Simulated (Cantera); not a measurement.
Source: NASA polynomial tables (part measured, part estimated), evaluated in Cantera. Values are per mole of reaction as written; species without (g) are pure solids or liquids, kept so even where they would boil at 1 bar.

**Question.** Between 1298 and 1648 K, where is each reaction favourable under standard conditions?
- 2 CH3(g) + Fe2Cl6(g) → 2 CHCl3(g) + 2 Fe + 2 H2(g)
- 8 FeCl2 + 3 C2H2(g) → 4 CCl4(g) + 8 Fe + C2H6(g)
- 6 CH2Cl2(g) + 2 Fe → 2 FeCl3(g) + 3 C2H2(g) + 6 HCl(g)

**Answer.** 
- 2 CH3(g) + Fe2Cl6(g) → 2 CHCl3(g) + 2 Fe + 2 H2(g): ΔG° is 167 kJ at 1298 K and 162 kJ at 1648 K; it stays positive (K < 1). ΔH° is 190 kJ and ΔS° 17 J/K at 1648 K.
- 8 FeCl2 + 3 C2H2(g) → 4 CCl4(g) + 8 Fe + C2H6(g): ΔG° is 1623 kJ at 1298 K and 1758 kJ at 1648 K; it stays positive (K < 1). ΔH° is 1087 kJ and ΔS° -407 J/K at 1648 K.
- 6 CH2Cl2(g) + 2 Fe → 2 FeCl3(g) + 3 C2H2(g) + 6 HCl(g): ΔG° is -791 kJ at 1298 K and -1053 kJ at 1648 K; it stays negative (K > 1). ΔH° is 170 kJ and ΔS° 742 J/K at 1648 K.
